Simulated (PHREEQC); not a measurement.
## Acid rinse or clean: speciation

Solution (25 °C): 0.12 mol/kgw HCl and 0.0034 mol/kgw FeCl3. Closed to the air; pH follows from the charge balance.

The numbers come from PHREEQC with the ion-association model, phreeqc.dat.

Q: Give the saturation index SI = log(IAP/K) of Goethite (FeOOH), Fe(OH)3(a) (Fe(OH)3), before anything precipitates. Which could form?

A: Goethite +0.34; Fe(OH)3(a) -5.56. Supersaturated: Goethite. (pH 1.01.)

A positive SI says that a solid can form, not how fast.
